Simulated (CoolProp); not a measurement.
The fluid at 293.15 K and 1.04 MPa is throttled through a valve to 0.199 MPa with no heat exchange. The same conditions are run with several fluids, on thermodynamics alone (safety and materials aside).

Model: reference Helmholtz-energy equation of state of each fluid (sulfur hexafluoride: Guder 2009; CHF3 (R23): Penoncello 2003; nitrous oxide: Lemmon 2006; ethane: Bücker 2006; nitrogen: Span 2000), in CoolProp.

Rank sulfur hexafluoride, CHF3 (R23), nitrous oxide, ethane, nitrogen by temperature change (K), highest first.

nitrogen (-1.9), sulfur hexafluoride (-9.6), nitrous oxide (-10.1), ethane (-10.4), CHF3 (R23) (-12.2)

```
fluid                final density (kg/m³)
-------------------  ---------------------
sulfur hexafluoride                   12.7
CHF3 (R23)                            6.08
nitrous oxide                         3.77
ethane                                2.59
nitrogen                              2.30
```
